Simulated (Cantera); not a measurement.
Charge: 1 mol Si, 2.9 mol HBr, 0.13 mol H₂, equilibrated at 40.0 Pa.

Cantera equilibrium calculation (NASA polynomials, part measured and part estimated; ideal gas, pure solids and liquids). Candidate condensed phases: Br₂, Si; 19 gas species. The tables' values for SiBr₃, SiBr are old estimates; treat these amounts as uncertain. Equilibrium is a limit: real reactors are often held back by kinetics, nucleation or transport.

x: gas mole fraction; n: condensed amount in mol.

```json
[
 {"T (°C)": "300", "x H₂": "0.684", "x SiBr₂": "5.85e-8", "x SiBr₄": "0.312", "x HBr": "0.000509", "x Br": "<1e-12", "x SiBr₃": "4.87e-7", "n Si(s)": "0.274"},
 {"T (°C)": "375", "x H₂": "0.683", "x SiBr₂": "2.42e-6", "x SiBr₄": "0.311", "x HBr": "0.00251", "x Br": "3.02e-11", "x SiBr₃": "6.83e-6", "n Si(s)": "0.274"},
 {"T (°C)": "450", "x H₂": "0.678", "x SiBr₂": "4.57e-5", "x SiBr₄": "0.309", "x HBr": "0.00883", "x Br": "1.93e-9", "x SiBr₃": "5.48e-5", "n Si(s)": "0.278"},
 {"T (°C)": "525", "x H₂": "0.668", "x SiBr₂": "(withheld)", "x SiBr₄": "0.303", "x HBr": "(withheld)", "x Br": "(withheld)", "x SiBr₃": "0.000293", "n Si(s)": "0.286"},
 {"T (°C)": "600", "x H₂": "0.646", "x SiBr₂": "0.00340", "x SiBr₄": "0.291", "x HBr": "0.0545", "x Br": "9.17e-7", "x SiBr₃": "0.00115", "n Si(s)": "0.300"},
 {"T (°C)": "675", "x H₂": "0.608", "x SiBr₂": "0.0168", "x SiBr₄": "0.264", "x HBr": "0.104", "x Br": "9.45e-6", "x SiBr₃": "0.00343", "n Si(s)": "0.313"},
 {"T (°C)": "750", "x H₂": "(withheld)", "x SiBr₂": "(withheld)", "x SiBr₄": "(withheld)", "x HBr": "(withheld)", "x Br": "(withheld)", "x SiBr₃": "0.00784", "n Si(s)": "0.299"},
 {"T (°C)": "825", "x H₂": "0.473", "x SiBr₂": "0.155", "x SiBr₄": "0.124", "x HBr": "0.232", "x Br": "0.000333", "x SiBr₃": "0.0125", "n Si(s)": "0.214"},
 {"T (°C)": "900", "x H₂": "0.416", "x SiBr₂": "0.262", "x SiBr₄": "0.0443", "x HBr": "0.264", "x Br": "0.00117", "x SiBr₃": "0.0121", "n Si(s)": "0.0784"},
 {"T (°C)": "975", "x H₂": "0.394", "x SiBr₂": "0.315", "x SiBr₄": "0.0107", "x HBr": "0.268", "x Br": "0.00315", "x SiBr₃": "0.00795", "n Si(s)": "0"},
 {"T (°C)": "1050", "x H₂": "0.382", "x SiBr₂": "0.323", "x SiBr₄": "0.00272", "x HBr": "0.279", "x Br": "0.00769", "x SiBr₃": "0.00483", "n Si(s)": "0"},
 {"T (°C)": "1125", "x H₂": "0.381", "x SiBr₂": "0.324", "x SiBr₄": "0.000699", "x HBr": "0.275", "x Br": "0.0160", "x SiBr₃": "0.00287", "n Si(s)": "0"},
 {"T (°C)": "1200", "x H₂": "0.383", "x SiBr₂": "0.323", "x SiBr₄": "0.000189", "x HBr": "0.261", "x Br": "0.0298", "x SiBr₃": "0.00171", "n Si(s)": "0"}
]
```

Q: What belongs in the gaps?

A: 
- 525, x SiBr₂: 0.000489
- 525, x HBr: 0.0242
- 525, x Br: 5.64e-8
- 750, x H₂: 0.548
- 750, x SiBr₂: 0.0606
- 750, x SiBr₄: 0.210
- 750, x HBr: 0.170
- 750, x Br: 6.68e-5
